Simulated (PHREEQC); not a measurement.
PHREEQC input (ion-association model, wateq4f.dat):

```
SOLUTION 1
  temp 25
  units mmol/kgw
  pH 7 charge
  N(5) 2.4
  Sr 1.2
END
```

Output:

```
Initial solution 1.

-----------------------------Solution composition------------------------------

	Elements           Molality       Moles

	N(5)              2.400e-03   2.400e-03
	Sr                1.200e-03   1.200e-03

----------------------------Description of solution----------------------------

                                       pH  =   6.997      Charge balance
                                       pe  =   4.000
                        Activity of water  =   1.000
                 Ionic strength (mol/kgw)  =   3.600e-03
                       Mass of water (kg)  =   1.000e+00
                 Total alkalinity (eq/kg)  =  -1.220e-19
                       Temperature (°C)  =  25.00
                  Electrical balance (eq)  =   9.046e-16
 Percent error, 100*(Cat-|An|)/(Cat+|An|)  =   0.00
                               Iterations  =   4
                                  Total H  = 1.110124e+02
                                  Total O  = 5.551342e+01

----------------------------Distribution of species----------------------------

                                               Log       Log       Log    mole V
   Species          Molality    Activity  Molality  Activity     Gamma  cm³/mol

   H+              1.068e-07   1.006e-07    -6.971    -6.997    -0.026      0.00
   OH-             1.063e-07   9.951e-08    -6.974    -7.002    -0.029     (0)
   H2O             5.551e+01   9.999e-01     1.744    -0.000     0.000     18.07
H(0)          1.432e-25
   H2              7.158e-26   7.164e-26   -25.145   -25.145     0.000     (0)
N(5)          2.400e-03
   NO3-            2.400e-03   2.246e-03    -2.620    -2.649    -0.029     (0)
O(0)          0.000e+00
   O2              0.000e+00   0.000e+00   -42.091   -42.090     0.000     (0)
Sr            1.200e-03
   Sr+2            1.200e-03   9.305e-04    -2.921    -3.031    -0.110     (0)
   SrOH+           5.058e-10   4.744e-10    -9.296    -9.324    -0.028     (0)

------------------------------Saturation indices-------------------------------

  Phase               SI** log IAP   log K(298 K,   1 atm)

  H2(g)           -21.99    -25.14   -3.15  H2
  H2O(g)           -1.51     -0.00    1.51  H2O
  O2(g)           -39.20    -42.09   -2.89  O2

**For a gas, SI = log10(fugacity). Fugacity = pressure * phi / 1 atm.
  For ideal gases, phi = 1.
```

This is a speciation only: nothing precipitates in the calculation. Complexes and solids missing from the database can't appear. Rows of some solids may be left out of the saturation table. The pe isn't typed and stays at its default of 4, so the indices of metals, sulfur and redox gases mean little.
